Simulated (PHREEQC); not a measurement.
Consider water at 25 °C with 0.023 mol/kgw MgSO4. Closed to the air; pH follows from the charge balance.

Equilibrium calculation in PHREEQC: Pitzer model, pitzer.dat.

Each row changes one thing in this solution. No solid was allowed to form.

```
case                                            pH  HSO4- (mol/kgw)
--------------------------------------------  ----  ---------------
as made                                       6.93          9.77e-8
MgSO4 from 0.023 to 0.0207 mol/kgw            6.93                ?
MgSO4 replaced by K2SO4 at the same molality  7.14          7.96e-8
diluted 100-fold with water                   7.00          1.98e-9
0.0096 mol/kgw CO2 added                         ?          4.34e-5
temperature from 25 to 35 °C                  6.78          1.77e-7
0.00053 mol/kgw KOH added                        ?                ?
temperature from 25 to 5 °C                   7.27          2.69e-8
MgSO4 from 0.023 to 0.0046 mol/kgw            6.97          2.82e-8
```

Question: Complete the blanks.

Answer: 
- MgSO4 from 0.023 to 0.0207 mol/kgw, HSO4- (mol/kgw): 9.04e-8
- 0.0096 mol/kgw CO2 added, pH: 4.28
- 0.00053 mol/kgw KOH added, pH: 10.26
- 0.00053 mol/kgw KOH added, HSO4- (mol/kgw): 4.58e-11

Complexes and solids missing from the database can't appear. Some of these states are supersaturated (in Brucite, for instance). At this temperature some constants are extrapolated from 25 °C, and those without enthalpy data are left unchanged.
